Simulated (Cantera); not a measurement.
Cantera with NASA thermochemical tables; ideal gases at 1 bar, condensed phases pure. Values are per mole of reaction as written; species without (g) are pure solids or liquids, kept so even where they would boil at 1 bar.

### Question
Between 500 and 1025 K, where is each reaction favourable under standard conditions?
- O(g) + 2 Li = Li₂O
- N₂(g) + Li₂O = 2 Li(g) + N₂O(g)

### Answer
- O(g) + 2 Li = Li₂O: ΔG° is -756 kJ at 500 K and -648 kJ at 1025 K; it stays negative (K > 1). ΔH° is -857 kJ and ΔS° -203 J/K at 1025 K.
- N₂(g) + Li₂O = 2 Li(g) + N₂O(g): ΔG° is 865 kJ at 500 K and 729 kJ at 1025 K; it stays positive (K < 1). ΔH° is 988 kJ and ΔS° 252 J/K at 1025 K.
